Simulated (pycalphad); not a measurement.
Phase fractions of Ti-5.188Si (wt.%)

Computed with pycalphad from the COST 507 light-alloy database (1999), at 1 atm. The data set is of 1999 and partly superseded. Amounts are mole fractions of atoms. Diffusion is slow at the low end, where real alloys seldom reach equilibrium.

| T (°C) | LIQUID | BCC_A2 | SI3TI5 | SITI3 | HCP_A3 |
|---|---|---|---|---|---|
| 1527 | 1.000 | - | - | - | - |
| 1427 | 0.729 | 0.271 | - | - | - |
| 1327 | - | 0.879 | 0.121 | - | - |
| 1227 | - | 0.860 | 0.140 | - | - |
| 1127 | - | 0.757 | - | 0.243 | - |
| 1027 | - | 0.726 | - | 0.274 | - |
| 927 | - | 0.702 | - | 0.298 | - |
| 827 | - | - | - | 0.328 | 0.672 |
| 727 | - | - | - | 0.329 | 0.671 |
| 627 | - | - | - | 0.330 | 0.670 |
| 527 | - | - | - | 0.331 | 0.669 |
| 427 | - | - | - | 0.332 | 0.668 |
| 327 | - | - | - | 0.334 | 0.666 |
| 227 | - | - | - | 0.335 | 0.665 |

Database names, with the compositions (at.%) that they take in these runs: SI3TI5: Ti 64 Si 36; SITI3: Ti 75 Si 25. BCC_A2 is bcc; HCP_A3 is hcp.
